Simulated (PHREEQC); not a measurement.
PHREEQC input (ion-association model, phreeqc.dat):

```
SOLUTION 1
  temp 25
  units mol/kgw
  pH 7 charge
  N(5) 0.079
  Cl 0.143
  Na 0.143
END
```

Output (species under 1e-12 mol/kgw left out):

```
Initial solution 1.

-----------------------------Solution composition------------------------------

	Elements           Molality       Moles

	Cl                1.430e-01   1.430e-01
	N(5)              7.900e-02   7.900e-02
	Na                1.430e-01   1.430e-01

----------------------------Description of solution----------------------------

                                       pH  =   1.203      Charge balance
                                       pe  =   4.000
    Specific Conductance (µS/cm,  25°C)  = 40056
                        Density (g/cm³)  =   1.00545
                               Volume (L)  =   1.00784
                        Activity of water  =   0.992
                 Ionic strength (mol/kgw)  =   2.220e-01
                       Mass of water (kg)  =   1.000e+00
                 Total alkalinity (eq/kg)  =  -7.900e-02
                       Temperature (°C)  =  25.00
                  Electrical balance (eq)  =   2.338e-12
 Percent error, 100*(Cat-|An|)/(Cat+|An|)  =   0.00
                               Iterations  =   7
                                  Total H  = 1.110914e+02
                                  Total O  = 5.574322e+01

----------------------------Distribution of species----------------------------

                                               Log       Log       Log    mole V
   Species          Molality    Activity  Molality  Activity     Gamma  cm³/mol

   H+              7.900e-02   6.269e-02    -1.102    -1.203    -0.100      0.00
   H2O             5.551e+01   9.925e-01     1.744    -0.003     0.000     18.07
Cl            1.430e-01
   Cl-             1.430e-01   1.012e-01    -0.845    -0.995    -0.150     18.48
N(5)          7.900e-02
   NO3-            7.900e-02   5.414e-02    -1.102    -1.266    -0.164     29.92
Na            1.430e-01
   Na+             1.430e-01   1.062e-01    -0.845    -0.974    -0.129     -0.90

------------------------------Saturation indices-------------------------------

  Phase               SI** log IAP   log K(298 K,   1 atm)

  H2(g)           -10.45    -13.56   -3.10  H2
  H2O(g)           -1.51     -0.00    1.50  H2O
  Halite           -3.54     -1.97    1.57  NaCl
  O2(g)           -62.38    -65.28   -2.89  O2

**For a gas, SI = log10(fugacity). Fugacity = pressure * phi / 1 atm.
  For ideal gases, phi = 1.
```

This is a speciation only: nothing precipitates in the calculation. Rows of some solids may be left out of the saturation table. The pe isn't typed and stays at its default of 4, so the indices of metals, sulfur and redox gases mean little.
